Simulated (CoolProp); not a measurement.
CHF3 (R23) at 298.15 K and 3.93 MPa flows at 0.75 m/s in a round tube of 50 mm bore and 0.25 µm roughness, fully developed (64/Re and Nu = 3.66 if laminar; Colebrook and Gnielinski if turbulent). Each further row changes one setting.

Computed with CoolProp (reference Helmholtz-energy equation of state, Penoncello 2003).

```csv
case,Reynolds number,Darcy friction factor,pressure drop (Pa/m),heat-transfer coefficient (W/(m² K)),mass flow (kg/h)
as stated,399000,0.0138,(withheld),(withheld),(withheld)
velocity 1.5 m/s,797000,0.0122,(withheld),(withheld),1990
diameter 100 mm,797000,0.0122,(withheld),(withheld),3990
```

Task: Complete the blanks.

Result: 
- as stated, pressure drop (Pa/m): 14.6
- as stated, heat-transfer coefficient (W/(m² K)): 406
- as stated, mass flow (kg/h): 997
- velocity 1.5 m/s, pressure drop (Pa/m): 51.6
- velocity 1.5 m/s, heat-transfer coefficient (W/(m² K)): 728
- diameter 100 mm, pressure drop (Pa/m): 6.43
- diameter 100 mm, heat-transfer coefficient (W/(m² K)): 363

Viscosity comes from a separate model (Shan 2000). Thermal conductivity comes from a separate model (Shan 2000).
